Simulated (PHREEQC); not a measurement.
Metal-bearing waste water: speciation

Solution (25 °C): 21 mmol/kgw CuSO4 and 0.25 mmol/kgw CuCl2. Closed to the air; pH follows from the charge balance.

All values are PHREEQC results (ion-association model, wateq4f.dat), not measurements.

### Question
Give the saturation index SI = log(IAP/K) of Cu(OH)2 (Cu(OH)2), Chalcanthite (CuSO4:5H2O), Antlerite (Cu3(OH)4SO4), Brochantite (Cu4(OH)6SO4), Tenorite (CuO), Atacamite (Cu2(OH)3Cl), before anything precipitates. Which could form?

### Answer
Cu(OH)2 -1.31; Chalcanthite -1.78; Antlerite +1.96; Brochantite +2.24; Tenorite -0.29; Atacamite -0.84. Supersaturated: Antlerite, Brochantite. (pH 4.76.)
